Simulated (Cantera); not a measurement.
Input (Python, Cantera):

```python
import numpy as np
import cantera as ct

gas = ct.Solution("gri30.yaml")
gas.TPX = 650, 580000, {'C2H6': 1, 'O2': 3.18, 'N2': 12}
inlet = ct.Reservoir(gas, clone=True)
gas.equilibrate("HP")  # start burning
reactor = ct.IdealGasConstPressureReactor(gas, energy="on", clone=False)
exhaust = ct.Reservoir(gas, clone=True)
tau = [0.092, 0.043, 0.02, 0.0093, 0.0043, 0.002, 0.00093, 0.00043, 0.0002, 9.4e-05, 4.4e-05, 2e-05, 9.5e-06][0]
for a, b in ((inlet, reactor), (reactor, exhaust)):
    ct.MassFlowController(a, b, mdot=lambda t: reactor.mass / tau)
net = ct.ReactorNet([reactor])
show = ['C2H6', 'O2', 'H2', 'HCN', 'H2O']

rows = []
print(f"{'tau/s':>10s}{'T/K':>9s}" + "".join(f"{s:>11s}" for s in show))
for tau in [0.092, 0.043, 0.02, 0.0093, 0.0043, 0.002, 0.00093, 0.00043, 0.0002, 9.4e-05, 4.4e-05, 2e-05, 9.5e-06]:
    net.initial_time = 0.0
    net.advance(30 * tau)
    before = gas.X
    net.advance(40 * tau)
    drift = np.max(np.abs(gas.X - before) / (gas.X + 1e-9))
    rows.append([gas.T, *gas[show].X, drift])
    print(f"{tau:10.3e}{gas.T:9.1f}" + "".join(f"{x:11.3e}" for x in gas[show].X))
```

Output:

```
     tau/s      T/K       C2H6         O2         H2        HCN        H2O
 9.200e-02   2482.0  3.139e-08  1.389e-03  1.035e-02  2.491e-07  1.632e-01
 4.300e-02   2480.6  6.684e-08  1.471e-03  1.038e-02  4.879e-07  1.631e-01
 2.000e-02   2477.8  1.425e-07  1.631e-03  1.046e-02  8.998e-07  1.628e-01
 9.300e-03   2472.2  3.024e-07  1.927e-03  1.061e-02  1.518e-06  1.624e-01
 4.300e-03   2462.1  6.411e-07  2.437e-03  1.090e-02  2.328e-06  1.617e-01
 2.000e-03   2445.8  1.341e-06  3.233e-03  1.137e-02  3.255e-06  1.605e-01
 9.300e-04   2421.9  2.777e-06  4.390e-03  1.207e-02  4.237e-06  1.589e-01
 4.300e-04   2389.3  5.725e-06  5.969e-03  1.302e-02  5.264e-06  1.567e-01
 2.000e-04   2348.5  1.166e-05  7.977e-03  1.417e-02  6.412e-06  1.540e-01
 9.400e-05   2300.5  2.367e-05  1.047e-02  1.543e-02  7.909e-06  1.511e-01
 4.400e-05   2244.2  4.995e-05  1.380e-02  1.675e-02  1.028e-05  1.480e-01
 2.000e-05   2170.1  1.221e-04  1.946e-02  1.815e-02  1.501e-05  1.448e-01
 9.500e-06    650.0  6.180e-02  1.965e-01  2.706e-16  1.971e-19  1.138e-15
```

Model: GRI-Mech 3.0 (53 species, 325 reactions), integrated in Cantera.
